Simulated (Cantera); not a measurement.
A closed system holds: 1 mol SiC, 0.071 mol CO2, 3.9 mol N2, equilibrated at 1 atm.

Equilibrium computed with Cantera from the NASA thermochemical tables; the gas is ideal and each condensed phase is pure. Candidate condensed phases: C, Si, SiC, SiO2, Si2N2O, Si3N4; 34 gas species. Mutual solubility and eutectic melting of coexisting phases are not modelled. The numbers say what is thermodynamically allowed, not how fast it happens.

Task: At 1552 °C, list the 3 most abundant gas species with their mole fractions, and the condensed phases.

Result: N2 0.970, CO 0.0295, SiO 0.000215. Condensed: SiC(s) + Si2N2O(s).
